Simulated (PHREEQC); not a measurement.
Part of a PHREEQC output (ion-association model, phreeqc.dat) (species under 1e-09 mol/kgw left out):

```
Initial solution 1.

-----------------------------Solution composition------------------------------

	Elements           Molality       Moles

	Fe(2)             5.700e-05   5.700e-05
	S(6)              3.157e-03   3.157e-03

----------------------------Description of solution----------------------------

                                       pH  =   2.369      Charge balance
                                       pe  =   4.000
    Specific Conductance (µS/cm,  70°C)  = 4026
                        Density (g/cm³)  =   0.97798
                               Volume (L)  =   1.02284
                        Activity of water  =   1.000
                 Ionic strength (mol/kgw)  =   6.362e-03
                       Mass of water (kg)  =   1.000e+00
                 Total alkalinity (eq/kg)  =  -6.200e-03
                       Temperature (°C)  =  70.00
                  Electrical balance (eq)  =  -3.166e-17
 Percent error, 100*(Cat-|An|)/(Cat+|An|)  =  -0.00
                               Iterations  =   8
                                  Total H  = 1.110186e+02
                                  Total O  = 5.551884e+01

----------------------------Distribution of species----------------------------

                                               Log       Log       Log    mole V
   Species          Molality    Activity  Molality  Activity     Gamma  cm³/mol

   H+              4.642e-03   4.274e-03    -2.333    -2.369    -0.036      0.00
   H2O             5.551e+01   9.999e-01     1.744    -0.000     0.000     18.43
Fe(2)         5.700e-05
   Fe+2            4.402e-05   3.092e-05    -4.356    -4.510    -0.153    -20.40
   FeSO4           1.240e-05   1.242e-05    -4.907    -4.906     0.001     -9.70
   FeHSO4+         5.789e-07   5.278e-07    -6.237    -6.278    -0.040     (0)
S(6)          3.157e-03
   SO4-2           1.587e-03   1.105e-03    -2.799    -2.957    -0.157     15.90
   HSO4-           1.557e-03   1.420e-03    -2.808    -2.848    -0.040     41.44
   FeSO4           1.240e-05   1.242e-05    -4.907    -4.906     0.001     -9.70
   FeHSO4+         5.789e-07   5.278e-07    -6.237    -6.278    -0.040     (0)

------------------------------Saturation indices-------------------------------

  Phase               SI** log IAP   log K(343 K,   1 atm)

  H2(g)           -12.92    -16.06   -3.14  H2
  H2O(g)           -0.52     -0.00    0.51  H2O
  Melanterite      -5.66     -7.47   -1.80  FeSO4:7H2O
  O2(g)           -44.56    -47.65   -3.09  O2

**For a gas, SI = log10(fugacity). Fugacity = pressure * phi / 1 atm.
  For ideal gases, phi = 1.
```

**Question.** What share of the S does its main species hold, and what mean charge does dissolved S carry?

**Answer.** SO4-2 holds 50 % of the S; over all its species the charge per S is -1.50.

No solid was allowed to form. At this temperature some constants are extrapolated from 25 °C, and those without enthalpy data are left unchanged. Rows of some solids may be left out of the saturation table. The pe isn't typed and stays at its default of 4, so the indices of metals, sulfur and redox gases mean little. Solids whose constants lack an enthalpy keep their 25 °C log K in the table.
